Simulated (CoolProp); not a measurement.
A single-stage vapour-compression cycle with the fluid: evaporating at 295.15 K (dew point), condensing at 353.15 K (bubble point), superheat 5 K, subcooling 8 K, compressor efficiency 0.7, no pressure losses. The same conditions are run with several fluids, on thermodynamics alone (safety and materials aside).

Model: reference Helmholtz-energy equation of state of each fluid (isopentane: Lemmon 2006; R1234ze(E): Thol 2016; cyclopropane: Polt 1992; tetrahydrofuran: Fiedler 2023; R11: Jacobsen 1992; the fluoroketone C6F12O (FK-5-1-12): McLinden 2015), in CoolProp. The equations of Platzer and Polt are older, rougher fits.

### Question
Rank isopentane, R1234ze(E), cyclopropane, tetrahydrofuran, R11, the fluoroketone C6F12O (FK-5-1-12) by cooling COP, highest first.

### Answer
tetrahydrofuran (3.17), R11 (3.06), isopentane (2.85), cyclopropane (2.79), R1234ze(E) (2.51), the fluoroketone C6F12O (FK-5-1-12) (2.23)

```csv
fluid,pressure ratio,discharge temperature (K),refrigerating effect (kJ/kg),volumetric capacity (kJ/m³)
isopentane,5.55,353.7,236,584
R1234ze(E),4.41,364.6,100,2350
cyclopropane,3.79,385.2,292,3720
tetrahydrofuran,8.27,393.2,363,200
R11,5.49,382.3,140,757
the fluoroketone C6F12O (FK-5-1-12),7.46,353.1,43.9,204
```

The compression ends wet for: the fluoroketone C6F12O (FK-5-1-12).
